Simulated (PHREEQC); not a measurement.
**Spent oxide etchant (model solution)**

A solution holds 0.073 mol NH4HF2, 0.086 mol H2SiF6 and 0.025 mol H3BO3 per kg of water, at 65 °C. Closed to the air; pH follows from the charge balance.

Model: ion-association model, phreeqc.dat, run in PHREEQC.

Problem. Give the saturation index SI = log(IAP/K) of Chalcedony (SiO2), SiO2(a) (SiO2), Quartz (SiO2), before anything precipitates. Which could form?

Solution. Chalcedony -0.55; SiO2(a) -1.27; Quartz -0.23. All of them are undersaturated. (pH 1.02.)

Constants without temperature data keep their 25 °C values here. SiF6-2 is the database's only silicon fluoride. Real BF4- forms and hydrolyses slowly; the run takes it at equilibrium.
